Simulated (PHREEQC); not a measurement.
PHREEQC input (ion-association model, wateq4f.dat):

```
SOLUTION 1
  temp 25
  units mol/kgw
  pH 7 charge
  S(6) 0.270049
  Ni 0.27
  B 0.00087
  Mn(2) 4.9e-05
  N(5) 0.048
  Mg 0.024
END
```

Output (species under 1e-12 mol/kgw left out):

```
Initial solution 1.

-----------------------------Solution composition------------------------------

	Elements           Molality       Moles

	B                 8.700e-04   8.700e-04
	Mg                2.400e-02   2.400e-02
	Mn(2)             4.900e-05   4.900e-05
	N(5)              4.800e-02   4.800e-02
	Ni                2.700e-01   2.700e-01
	S(6)              2.700e-01   2.700e-01

----------------------------Description of solution----------------------------

                                       pH  =   5.885      Charge balance
                                       pe  =   4.000
                        Activity of water  =   0.992
                 Ionic strength (mol/kgw)  =   5.214e-01
                       Mass of water (kg)  =   1.000e+00
                 Total alkalinity (eq/kg)  =  -3.958e-17
                       Temperature (°C)  =  25.00
                  Electrical balance (eq)  =   6.432e-13
 Percent error, 100*(Cat-|An|)/(Cat+|An|)  =   0.00
                               Iterations  =   8
                                  Total H  = 1.110151e+02
                                  Total O  = 5.673303e+01

----------------------------Distribution of species----------------------------

                                               Log       Log       Log    mole V
   Species          Molality    Activity  Molality  Activity     Gamma  cm³/mol

   H+              1.708e-06   1.303e-06    -5.767    -5.885    -0.117      0.00
   OH-             1.211e-08   7.621e-09    -7.917    -8.118    -0.201     (0)
   H2O             5.551e+01   9.923e-01     1.744    -0.003     0.000     18.07
B             8.700e-04
   H3BO3           8.693e-04   9.801e-04    -3.061    -3.009     0.052     (0)
   H2BO3-          7.368e-07   4.327e-07    -6.133    -6.364    -0.231     (0)
Mg            2.400e-02
   MgSO4           1.387e-02   1.563e-02    -1.858    -1.806     0.052     (0)
   Mg+2            1.013e-02   2.957e-03    -1.994    -2.529    -0.535     (0)
   MgOH+           1.141e-08   8.173e-09    -7.943    -8.088    -0.145     (0)
Mn(2)         4.900e-05
   Mn+2            2.609e-05   6.435e-06    -4.584    -5.191    -0.608     (0)
   MnSO4           2.289e-05   2.581e-05    -4.640    -4.588     0.052     (0)
   Mn(NO3)2        1.943e-08   2.191e-08    -7.711    -7.659     0.052     (0)
   MnOH+           1.856e-10   1.259e-10    -9.731    -9.900    -0.168     (0)
N(5)          4.800e-02
   NO3-            4.800e-02   2.925e-02    -1.319    -1.534    -0.215     (0)
   Mn(NO3)2        1.943e-08   2.191e-08    -7.711    -7.659     0.052     (0)
Ni            2.700e-01
   NiSO4           1.431e-01   1.614e-01    -0.844    -0.792     0.052     (0)
   Ni+2            1.262e-01   3.670e-02    -0.899    -1.435    -0.536     (0)
   Ni(SO4)2-2      6.721e-04   1.955e-04    -3.173    -3.709    -0.536     (0)
   NiOH+           5.252e-06   3.857e-06    -5.280    -5.414    -0.134     (0)
   Ni(OH)2         1.886e-09   2.127e-09    -8.724    -8.672     0.052     (0)
S(6)          2.700e-01
   NiSO4           1.431e-01   1.614e-01    -0.844    -0.792     0.052     (0)
   SO4-2           1.117e-01   2.255e-02    -0.952    -1.647    -0.695     (0)
   MgSO4           1.387e-02   1.563e-02    -1.858    -1.806     0.052     (0)
   Ni(SO4)2-2      6.721e-04   1.955e-04    -3.173    -3.709    -0.536     (0)
   MnSO4           2.289e-05   2.581e-05    -4.640    -4.588     0.052     (0)
   HSO4-           4.308e-06   2.858e-06    -5.366    -5.544    -0.178     (0)

------------------------------Saturation indices-------------------------------

  Phase               SI** log IAP   log K(298 K,   1 atm)

  Birnessite      -17.26     26.34   43.60  MnO2
  Brucite          -7.61      9.23   16.84  Mg(OH)2
  Bunsenite        -2.12     10.33   12.45  NiO
  Epsomite         -2.06     -4.20   -2.14  MgSO4:7H2O
  H2(g)           -19.77    -22.92   -3.15  H2
  H2O(g)           -1.51     -0.00    1.51  H2O
  Hausmannite     -21.54     39.49   61.03  Mn3O4
  Manganite        -8.88     16.46   25.34  MnOOH
  MnSO4            -9.51     -6.84    2.67  MnSO4
  Morenosite       -0.75     -3.11   -2.36  NiSO4:7H2O
  Ni(OH)2          -0.47     10.33   10.80  Ni(OH)2
  Ni4(OH)6SO4      -4.10     27.90   32.00  Ni4(OH)6SO4
  Nsutite         -16.22     26.34   42.56  MnO2
  O2(g)           -43.65    -46.55   -2.89  O2
  Pyrochroite      -8.63      6.57   15.20  Mn(OH)2
  Pyrolusite      -15.04     26.34   41.38  MnO2
  Retgersite       -1.06     -3.10   -2.04  NiSO4:6H2O

**For a gas, SI = log10(fugacity). Fugacity = pressure * phi / 1 atm.
  For ideal gases, phi = 1.
```

This is a speciation only: nothing precipitates in the calculation. Rows of some solids may be left out of the saturation table. The pe isn't typed and stays at its default of 4, so the indices of metals, sulfur and redox gases mean little.
